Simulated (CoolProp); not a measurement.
Acetone at 293.15 K and 2.78 MPa is throttled through a valve to 0.141 MPa with no heat exchange. Each further row changes one setting.

Computed with CoolProp (reference Helmholtz-energy equation of state, Lemmon 2006). It is a short technical equation, of lower accuracy than the large ones.

| case | temperature change (K) |
|---|---|
| as stated | +0.9 |
| outlet pressure 0.0423 MPa | +1.0 |
| outlet pressure 0.183 MPa | +0.9 |
